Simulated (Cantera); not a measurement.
# Thermodynamics of titanium nitride, carbide and oxide coatings, feed Ti(NMe2)4 + C3H8 + H2

A closed system holds: 1 mol Ti(NMe2)4, 0.41 mol C3H8, 130 mol H2, at 0.100 bar.

These are equilibrium values from Cantera (NASA tables, ideal gas, pure condensed phases), not measurements of a reactor. Candidate condensed phases: C, C6H6, C7H8, C8H18, Ti, TiC, TiN; 93 gas species. The feed counts by its element totals alone. TiN, TiC: taken at fixed stoichiometry. Condensed phases not in the tables: solid solutions among these carbides, nitrides and lower oxides. Kinetics and transport are ignored.

From 900 °C to 1100 °C the condensed part is C(graphite) + TiN(s). From 1150 °C to 1550 °C the condensed part is C(graphite) + TiC(s).

| T (°C) | log p H2 | log p N2 | log p CH4 | log p H | log p HCN | log p C2H2 (acetylene) | log p HNC | log p NH3 | n C(graphite) | n TiN(s) | n TiC(s) |
|---|---|---|---|---|---|---|---|---|---|---|---|
| 900 | -1.01 | -2.99 | -3.72 | -7.43 | -6.26 | -8.22 | -8.62 | -6.66 | 8.95 | 1.00 | 0 |
| 950 | -1.01 | -2.99 | -3.89 | -7.02 | -6.01 | -7.81 | -8.27 | -6.76 | 9.04 | 1.00 | 0 |
| 1000 | -1.00 | -2.99 | -4.04 | -6.65 | -5.79 | -7.43 | -7.94 | -6.86 | 9.09 | 1.00 | 0 |
| 1050 | -1.00 | -2.99 | -4.18 | -6.30 | -5.59 | -7.09 | -7.64 | -6.95 | 9.13 | 1.00 | 0 |
| 1100 | -1.00 | -2.99 | -4.31 | -5.98 | -5.40 | -6.77 | -7.37 | -7.03 | 9.15 | 1.00 | 0 |
| 1150 | -1.01 | -2.86 | -4.43 | -5.68 | -5.16 | -6.47 | -7.05 | -7.04 | 8.16 | 0 | 1.00 |
| 1200 | -1.01 | -2.86 | -4.54 | -5.40 | -5.00 | -6.19 | -6.81 | -7.11 | 8.17 | 0 | 1.00 |
| 1250 | -1.01 | -2.86 | -4.65 | -5.14 | -4.84 | -5.93 | -6.58 | -7.18 | 8.17 | 0 | 1.00 |
| 1300 | -1.01 | -2.87 | -4.75 | -4.89 | -4.70 | -5.69 | -6.37 | -7.24 | 8.17 | 0 | 1.00 |
| 1350 | -1.01 | -2.87 | -4.84 | -4.66 | -4.56 | -5.46 | -6.18 | -7.30 | 8.16 | 0 | 1.00 |
| 1400 | -1.01 | -2.87 | -4.93 | -4.45 | -4.44 | -5.25 | -5.99 | -7.35 | 8.14 | 0 | 1.00 |
| 1450 | -1.01 | -2.87 | -5.01 | -4.24 | -4.32 | -5.05 | -5.82 | -7.41 | 8.12 | 0 | 1.00 |
| 1500 | -1.01 | -2.87 | -5.09 | -4.05 | -4.21 | -4.86 | -5.66 | -7.46 | 8.08 | 0 | 1.00 |
| 1550 | -1.01 | -2.88 | -5.16 | -3.87 | -4.11 | -4.68 | -5.50 | -7.50 | 8.04 | 0 | 1.00 |
log p: log10 of the partial pressure in bar; n: condensed amount in mol.
